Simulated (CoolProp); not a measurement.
A single-stage vapour-compression cycle with acetone: evaporating at 286.15 K (dew point), condensing at 347.15 K (bubble point), superheat 0 K, subcooling 0 K, compressor efficiency 0.75, no pressure losses. Each further row changes one setting.

The numbers come from the reference Helmholtz-energy equation of state, Lemmon 2006 in CoolProp. It is a short technical equation, of lower accuracy than the large ones.

```tsv
case	cooling COP	pressure ratio	discharge temperature (K)	refrigerating effect (kJ/kg)	volumetric capacity (kJ/m³)
as stated	2.96	10.1	389.7	412	183
evaporating temperature 291.15 K	3.33	8.00	384.7	418	231
condensing temperature 342.15 K	3.28	8.66	382.6	424	188
subcooling 5 K	3.04	10.1	389.7	424	188
superheat 10 K	2.95	10.1	400.7	426	182
compressor efficiency 0.65	2.56	10.1	402.5	412	183
```
